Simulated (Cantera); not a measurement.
Cantera with NASA thermochemical tables; ideal gases at 1 bar, condensed phases pure. Values are per mole of reaction as written; species without (g) are pure solids or liquids, kept so even where they would boil at 1 bar.

3 MgS + 3 MgCO3 → 6 Mg(g) + 3 COS(g) + 2 O3(g)

```
T (K)  ΔH° (kJ)  ΔS° (J/K)  ΔG° (kJ)  log10 K
-----  --------  ---------  --------  -------
300           …          …         …        …
648      5097.2     1661.4    4020.6  -324.09
698      5091.8     1653.5    3937.7  -294.67
748      5086.1     1645.6    3855.2  -269.22
798      5080.1     1637.8    3773.2  -246.97
848      5073.8     1630.1    3691.5  -227.38
898      5067.2     1622.5    3610.2  -209.99
948           …          …         …        …
```

**Question.** Some entries are withheld; supply them.

**Answer.** 
- 300, ΔH° (kJ): 5123.2
- 300, ΔS° (J/K): 1715.9
- 300, ΔG° (kJ): 4608.5
- 300, log10 K: -802.39
- 948, ΔH° (kJ): 5060.3
- 948, ΔS° (J/K): 1615.1
- 948, ΔG° (kJ): 3529.2
- 948, log10 K: -194.46
